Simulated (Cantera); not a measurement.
Charge: 1 mol CF4, 2.6 mol F2, held at 2925 K and 0.540 bar.

Method: chemical equilibrium by Gibbs-energy minimisation in Cantera with the NASA 1993 tables (ideal gas, pure condensed phases). Candidate condensed phases: C; 13 gas species. Gases not in the tables: C2F6 and larger saturated fluorocarbons. Kinetics and transport are ignored.

Base state: F 0.867, CF2 0.0816, CF4 0.0409, CF3 0.00831, CF 0.00194, F2 7.48e-5 (mole fractions); condensed: gas only.

What changes in the equilibrium state with this change: temperature from 2925 K to 2273.15 K?


```csv
species,before,after
F,0.867,0.838
CF4,0.0409,0.161
F2,7.48e-5,0.000521
CF2,0.0816,7.96e-6
CF,0.00194,<1e-9
CF3,0.00831,5.84e-5
```

What changes in the equilibrium state with this change: F2 from 2.6 to 0.016 mol?


```
species   before    after
-------  -------  -------
F          0.867    0.619
CF2       0.0816    0.279
CF4       0.0409   0.0715
CF3      0.00831   0.0203
C2F2     8.37e-7  1.92e-5
C2F4     1.06e-6  1.24e-5
CF       0.00194  0.00933
```
The tables' values for C2F4 are old estimates; treat these amounts as uncertain.
